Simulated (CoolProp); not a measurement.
The fluid at 277.24 K and 1.33 MPa flows at 12 m/s in a round tube of 50 mm bore and 0.25 µm roughness, fully developed (64/Re and Nu = 3.66 if laminar; Colebrook and Gnielinski if turbulent). The same conditions are run with several fluids, on thermodynamics alone (safety and materials aside).

Model: reference Helmholtz-energy equation of state of each fluid (ethanol: Schroeder 2014; R11: Jacobsen 1992; R1234yf: Lemmon 2022; m-xylene: Zhou 2012; R124: de Vries 1995), in CoolProp.

Task: Rank ethanol, R11, R1234yf, m-xylene, R124 by Reynolds number, highest first.

Result: R1234yf (3650000), R124 (2610000), R11 (1680000), m-xylene (687000), ethanol (288000)

```json
[
 {"fluid": "ethanol", "Darcy friction factor": "0.0146", "pressure drop (Pa/m)": "16900", "heat-transfer coefficient (W/(m² K))": "8350", "mass flow (kg/h)": "68200"},
 {"fluid": "R11", "Darcy friction factor": "0.0108", "pressure drop (Pa/m)": "23800", "heat-transfer coefficient (W/(m² K))": "11200", "mass flow (kg/h)": "130000"},
 {"fluid": "R1234yf", "Darcy friction factor": "0.00969", "pressure drop (Pa/m)": "16300", "heat-transfer coefficient (W/(m² K))": "14000", "mass flow (kg/h)": "99100"},
 {"fluid": "m-xylene", "Darcy friction factor": "0.0125", "pressure drop (Pa/m)": "15800", "heat-transfer coefficient (W/(m² K))": "9960", "mass flow (kg/h)": "74500"},
 {"fluid": "R124", "Darcy friction factor": "0.0101", "pressure drop (Pa/m)": "20900", "heat-transfer coefficient (W/(m² K))": "13100", "mass flow (kg/h)": "121000"}
]
```

Transport values come from each fluid's own correlations; those of R11, R1234yf, R124 are estimates that may be off by 10 % or more.
